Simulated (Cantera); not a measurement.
Source: NASA polynomial tables (part measured, part estimated), evaluated in Cantera. Values are per mole of reaction as written; species without (g) are pure solids or liquids, kept so even where they would boil at 1 bar. The tables' values for SiF2 are old estimates.

Task: Between 300 and 1998 K, where is each reaction favourable under standard conditions?
- 4 N(g) + 3 SiF2(g) = 6 F(g) + Si3N4
- Si3N4 + 12 F(g) = 3 Si + 4 NF3(g)
- 2 N2(g) + 3 SiF4(g) = 3 Si + 4 NF3(g)

Result: 
- 4 N(g) + 3 SiF2(g) = 6 F(g) + Si3N4: ΔG° is -300 kJ at 300 K and 187 kJ at 1998 K; it changes sign between 300 and 1498 K. ΔH° is -332 kJ and ΔS° -260 J/K at 1998 K.
- Si3N4 + 12 F(g) = 3 Si + 4 NF3(g): ΔG° is -459 kJ at 300 K and 1157 kJ at 1998 K; it changes sign between 300 and 1498 K. ΔH° is -619 kJ and ΔS° -889 J/K at 1998 K.
- 2 N2(g) + 3 SiF4(g) = 3 Si + 4 NF3(g): ΔG° is 4358 kJ at 300 K and 4517 kJ at 1998 K; it stays positive (K < 1). ΔH° is 4515 kJ and ΔS° -1 J/K at 1998 K.
